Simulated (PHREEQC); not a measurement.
PHREEQC input (ion-association model, phreeqc.dat):

```
SOLUTION 1
  temp 25
  units mmol/kgw
  pH 7 charge
  Cl 22
  Zn 11
  B 1.7
  S(6) 0.065
  Mn(2) 0.065
END
```

Output (species under 1e-12 mol/kgw left out):

```
Initial solution 1.

-----------------------------Solution composition------------------------------

	Elements           Molality       Moles

	B                 1.700e-03   1.700e-03
	Cl                2.200e-02   2.200e-02
	Mn(2)             6.500e-05   6.500e-05
	S(6)              6.500e-05   6.500e-05
	Zn                1.100e-02   1.100e-02

----------------------------Description of solution----------------------------

                                       pH  =   5.496      Charge balance
                                       pe  =   4.000
    Specific Conductance (µS/cm,  25°C)  = 2386
                        Density (g/cm³)  =   0.99846
                               Volume (L)  =   1.00316
                        Activity of water  =   0.999
                 Ionic strength (mol/kgw)  =   3.249e-02
                       Mass of water (kg)  =   1.000e+00
                 Total alkalinity (eq/kg)  =   3.010e-14
                       Temperature (°C)  =  25.00
                  Electrical balance (eq)  =   8.341e-13
 Percent error, 100*(Cat-|An|)/(Cat+|An|)  =   0.00
                               Iterations  =   6
                                  Total H  = 1.110175e+02
                                  Total O  = 5.551158e+01

----------------------------Distribution of species----------------------------

                                               Log       Log       Log    mole V
   Species          Molality    Activity  Molality  Activity     Gamma  cm³/mol

   H+              3.664e-06   3.191e-06    -5.436    -5.496    -0.060      0.00
   OH-             3.777e-09   3.170e-09    -8.423    -8.499    -0.076     -3.93
   H2O             5.551e+01   9.994e-01     1.744    -0.000     0.000     18.07
B             1.700e-03
   H3BO3           1.700e-03   1.712e-03    -2.770    -2.766     0.003     39.23
   H2BO3-          3.652e-07   3.088e-07    -6.437    -6.510    -0.073     (0)
Cl            2.200e-02
   Cl-             2.166e-02   1.822e-02    -1.664    -1.739    -0.075     18.21
   ZnCl+           3.223e-04   2.716e-04    -3.492    -3.566    -0.074    -13.91
   ZnCl2           5.144e-06   5.183e-06    -5.289    -5.285     0.003    102.03
   MnCl+           2.900e-06   2.463e-06    -5.538    -5.609    -0.071     -2.99
   ZnOHCl          1.039e-06   1.047e-06    -5.983    -5.980     0.003     (0)
   ZnCl3-          1.257e-07   1.060e-07    -6.900    -6.975    -0.074     16.88
   MnCl2           1.944e-08   1.959e-08    -7.711    -7.708     0.003     85.89
   ZnCl4-2         1.860e-09   9.678e-10    -8.731    -9.014    -0.284    145.83
   MnCl3-          1.158e-10   9.832e-11    -9.936   -10.007    -0.071     43.57
Mn(2)         6.500e-05
   Mn+2            6.196e-05   3.317e-05    -4.208    -4.479    -0.271    -19.06
   MnCl+           2.900e-06   2.463e-06    -5.538    -5.609    -0.071     -2.99
   MnSO4           1.181e-07   1.190e-07    -6.928    -6.925     0.003     22.54
   MnCl2           1.944e-08   1.959e-08    -7.711    -7.708     0.003     85.89
   MnOH+           3.144e-10   2.671e-10    -9.502    -9.573    -0.071     (0)
   MnCl3-          1.158e-10   9.832e-11    -9.936   -10.007    -0.071     43.57
S(6)          6.500e-05
   SO4-2           3.887e-05   2.017e-05    -4.410    -4.695    -0.285     15.07
   ZnSO4           2.599e-05   2.618e-05    -4.585    -4.582     0.003     21.71
   MnSO4           1.181e-07   1.190e-07    -6.928    -6.925     0.003     22.54
   Zn(SO4)2-2      8.400e-09   4.291e-09    -8.076    -8.367    -0.292    -12.34
   HSO4-           7.401e-09   6.257e-09    -8.131    -8.204    -0.073     40.41
Zn            1.100e-02
   Zn+2            1.064e-02   5.538e-03    -1.973    -2.257    -0.284    -24.95
   ZnCl+           3.223e-04   2.716e-04    -3.492    -3.566    -0.074    -13.91
   ZnSO4           2.599e-05   2.618e-05    -4.585    -4.582     0.003     21.71
   ZnCl2           5.144e-06   5.183e-06    -5.289    -5.285     0.003    102.03
   ZnOH+           2.249e-06   1.902e-06    -5.648    -5.721    -0.073     (0)
   ZnOHCl          1.039e-06   1.047e-06    -5.983    -5.980     0.003     (0)
   ZnCl3-          1.257e-07   1.060e-07    -6.900    -6.975    -0.074     16.88
   Zn(SO4)2-2      8.400e-09   4.291e-09    -8.076    -8.367    -0.292    -12.34
   Zn(OH)2         6.787e-09   6.838e-09    -8.168    -8.165     0.003     (0)
   ZnCl4-2         1.860e-09   9.678e-10    -8.731    -9.014    -0.284    145.83

------------------------------Saturation indices-------------------------------

  Phase               SI** log IAP   log K(298 K,   1 atm)

  H2(g)           -19.04    -22.14   -3.10  H2
  H2O(g)           -1.50     -0.00    1.50  H2O
  Hausmannite     -22.50     38.53   61.03  Mn3O4
  Manganite        -9.33     16.01   25.34  MnOOH
  O2(g)           -45.20    -48.10   -2.89  O2
  Pyrochroite      -8.69      6.51   15.20  Mn(OH)2
  Pyrolusite      -15.88     25.50   41.38  MnO2:H2O
  Zn(OH)2(e)       -2.77      8.73   11.50  Zn(OH)2

**For a gas, SI = log10(fugacity). Fugacity = pressure * phi / 1 atm.
  For ideal gases, phi = 1.
```

No solid was allowed to form. Complexes and solids missing from the database can't appear. Rows of some solids may be left out of the saturation table. The pe isn't typed and stays at its default of 4, so the indices of metals, sulfur and redox gases mean little.
